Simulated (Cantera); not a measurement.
Cantera with NASA thermochemical tables; ideal gases at 1 bar, condensed phases pure. Values are per mole of reaction as written; species without (g) are pure solids or liquids, kept so even where they would boil at 1 bar.

**Question.** Between 300 and 873 K, where is each reaction favourable under standard conditions?
- 2 NH3(g) + 3 TiCl4(g) = 6 HCl(g) + 3 TiCl2 + N2(g)

**Answer.** 
- 2 NH3(g) + 3 TiCl4(g) = 6 HCl(g) + 3 TiCl2 + N2(g): ΔG° is 244 kJ at 300 K and 156 kJ at 873 K; it stays positive (K < 1). ΔH° is 305 kJ and ΔS° 172 J/K at 873 K.
